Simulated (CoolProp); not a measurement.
A simple Rankine cycle with CF3OCH3 (HFE-143m): condensing at 305.15 K, boiler at 2.44 MPa, turbine inlet 397.8 K, turbine efficiency 0.9, pump efficiency 0.6, no recuperator. Each further row changes one setting.

Model: reference Helmholtz-energy equation of state, Akasaka 2012, in CoolProp.

```csv
case,thermal efficiency (%),net work (kJ/kg),heat in (kJ/kg),turbine exit temperature (K),volume ratio over the turbine
as stated,10.6,26.4,250,351.9,3.64
turbine inlet 417.8 K,10.6,?,276,?,3.54
condensing temperature 297.15 K,12.1,31.6,261,344.8,4.55
boiler pressure 1.71 MPa,?,?,261,367.1,2.45
turbine efficiency 0.8,9.3,23.2,250,?,3.68
```

Problem. Fill in the missing entries.

Solution. 
- turbine inlet 417.8 K, net work (kJ/kg): 29.2
- turbine inlet 417.8 K, turbine exit temperature (K): 373.3
- boiler pressure 1.71 MPa, thermal efficiency (%): 8.0
- boiler pressure 1.71 MPa, net work (kJ/kg): 20.8
- turbine efficiency 0.8, turbine exit temperature (K): 354.9
